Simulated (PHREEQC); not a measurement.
PHREEQC input (ion-association model with all activity coefficients set to 1, wateq4f.dat):

```
PHASES
  Fix_H+
    H+ = H+
    -log_k 0
SOLUTION 1
  temp 49
  units mol/kgw
  pH 7 charge
  Cl 0.03
  Na 0.03
END
SELECTED_OUTPUT 1
  -reset false
  -pH true
  -pe true
  -ionic_strength true
  -water true
  -totals Cl Na S Sr S(-2) S(6)
  -molalities H+ Cl- Na+ SO4-2 Sr+2 NaSO4- HSO4- H2S HS- S-2
    O2 SrOH+ OH- SrSO4
  -equilibrium_phases Celestite Mirabilite
PRINT
  -reset false
USE solution 1
EQUILIBRIUM_PHASES 1
  Fix_H+ -4 HCl 10
    -force_equality true
  Celestite 0 0.1
  Mirabilite 0 0
  O2(g) -0.68 10
END
# ... the last block is repeated for the other 16 points of pH, with NaOH or the acid as the point needs
```

Selected output (columns that matter, 17 of 17 rows; pH added in front):

```
pH	mu	Cl	Na	S	Sr	m_H+	m_Cl-	m_Na+	m_SO4-2	m_Sr+2	m_NaSO4-	m_SrOH+	m_OH-	Celestite
4	0.031833	0.030107	0.03	0.00051568	0.00051568	0.0001	0.030107	0.029932	0.00039406	0.00046889	6.8055e-05	2.4022e-13	4.9984e-10	0.099484
4.56	0.031754	0.030029	0.03	0.00051322	0.00051322	2.7542e-05	0.030029	0.029932	0.00039614	0.00046643	6.8413e-05	8.6762e-13	1.8148e-09	0.099487
5.12	0.031733	0.030008	0.03	0.00051254	0.00051254	7.5858e-06	0.030008	0.029931	0.00039672	0.00046575	6.8512e-05	3.1456e-12	6.5892e-09	0.099487
5.69	0.031727	0.030002	0.03	0.00051235	0.00051235	2.0417e-06	0.030002	0.029931	0.00039688	0.00046556	6.854e-05	1.1682e-11	2.4481e-08	0.099488
6.25	0.031725	0.030001	0.03	0.0005123	0.0005123	5.6234e-07	0.030001	0.029931	0.00039692	0.00046551	6.8547e-05	4.2411e-11	8.8886e-08	0.099488
6.81	0.031725	0.03	0.03	0.00051229	0.00051229	1.5488e-07	0.03	0.029932	0.00039693	0.00046549	6.855e-05	1.5398e-10	3.2272e-07	0.099488
7.38	0.031726	0.03	0.030001	0.00051229	0.00051229	4.1687e-08	0.03	0.029933	0.00039694	0.00046549	6.8553e-05	5.7208e-10	1.199e-06	0.099488
7.94	0.031729	0.03	0.030004	0.00051229	0.00051229	1.1482e-08	0.03	0.029936	0.00039693	0.00046549	6.856e-05	2.0771e-09	4.3534e-06	0.099488
8.5	0.031741	0.03	0.030016	0.00051231	0.00051231	3.1623e-09	0.03	0.029947	0.00039692	0.0004655	6.8584e-05	7.5417e-09	1.5806e-05	0.099488
9.06	0.031782	0.03	0.030057	0.00051236	0.00051236	8.7096e-10	0.03	0.029989	0.00039689	0.00046554	6.8674e-05	2.7384e-08	5.7389e-05	0.099488
9.62	0.031933	0.03	0.030208	0.00051257	0.00051257	2.3988e-10	0.03	0.030139	0.00039678	0.00046568	6.8999e-05	9.9456e-08	0.00020837	0.099487
10.19	0.0325	0.03	0.030775	0.00051335	0.00051335	6.4565e-11	0.03	0.030704	0.00039634	0.00046619	7.0215e-05	3.6991e-07	0.00077414	0.099487
10.75	0.034537	0.03	0.032812	0.00051616	0.00051616	1.7783e-11	0.03	0.032737	0.00039479	0.00046802	7.4571e-05	1.3482e-06	0.0028105	0.099484
11.31	0.041935	0.03	0.040207	0.00052629	0.00052629	4.8978e-12	0.03	0.040117	0.00038937	0.00047453	9.0126e-05	4.9621e-06	0.010202	0.099474
11.88	0.069625	0.03	0.067887	0.00056348	0.00056348	1.3183e-12	0.03	0.067742	0.00037149	0.00049738	0.0001452	1.9305e-05	0.037868	0.099437
12.44	0.16889	0.03	0.1671	0.00068984	0.00068984	3.6308e-13	0.03	0.16679	0.00032769	0.00056385	0.00031535	7.9192e-05	0.13703	0.09931
13	0.52376	0.03	0.52183	0.0011018	0.0011018	1e-13	0.03	0.52104	0.00026335	0.00070161	0.0007917	0.00035344	0.49147	0.098898
```

Complexes and solids missing from the database can't appear. Away from 25 °C the constants follow the database's enthalpies or fits; those with neither stay at their 25 °C values.
